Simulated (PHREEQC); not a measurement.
Part of a PHREEQC output (ion-association model, phreeqc.dat) (species under 1e-09 mol/kgw left out):

```
Initial solution 1.

-----------------------------Solution composition------------------------------

	Elements           Molality       Moles

	C(4)              1.300e-01   1.300e-01
	K                 2.600e-01   2.600e-01

----------------------------Description of solution----------------------------

                                       pH  =  11.506      Charge balance
                                       pe  =   4.000
    Specific Conductance (µS/cm,  20°C)  = 21822
                        Density (g/cm³)  =   1.01410
                               Volume (L)  =   1.00388
                        Activity of water  =   0.993
                 Ionic strength (mol/kgw)  =   3.867e-01
                       Mass of water (kg)  =   1.000e+00
                 Total alkalinity (eq/kg)  =   2.600e-01
                       Total CO2 (mol/kg)  =   1.300e-01
                       Temperature (°C)  =  20.00
                  Electrical balance (eq)  =   2.515e-17
 Percent error, 100*(Cat-|An|)/(Cat+|An|)  =   0.00
                               Iterations  =   9
                                  Total H  = 1.110191e+02
                                  Total O  = 5.589955e+01

----------------------------Distribution of species----------------------------

                                               Log       Log       Log    mole V
   Species          Molality    Activity  Molality  Activity     Gamma  cm³/mol

   OH-             3.331e-03   2.183e-03    -2.477    -2.661    -0.184     -3.38
   H2O             5.551e+01   9.933e-01     1.744    -0.003     0.000     18.05
C(4)          1.300e-01
   CO3-2           1.267e-01   3.190e-02    -0.897    -1.496    -0.599     -3.32
   HCO3-           3.331e-03   2.360e-03    -2.477    -2.627    -0.150     25.75
   CO2             1.631e-08   1.783e-08    -7.788    -7.749     0.039     34.19
K             2.600e-01
   K+              2.600e-01   1.727e-01    -0.585    -0.763    -0.178      9.31

------------------------------Saturation indices-------------------------------

  Phase               SI** log IAP   log K(293 K,   1 atm)

  CO2(g)           -6.34     -7.75   -1.41  CO2
  H2(g)           -31.05    -34.14   -3.09  H2
  H2O(g)           -1.64     -0.00    1.63  H2O
  O2(g)           -22.89    -25.74   -2.85  O2

**For a gas, SI = log10(fugacity). Fugacity = pressure * phi / 1 atm.
  For ideal gases, phi = 1.
```

Question: What share of the C does its main species hold, and what mean charge does dissolved C carry?

Answer: CO3-2 holds 97 % of the C; over all its species the charge per C is -1.97.

Precipitation was switched off in this run. Rows of some solids may be left out of the saturation table. The pe isn't typed and stays at its default of 4, so the indices of metals, sulfur and redox gases mean little.
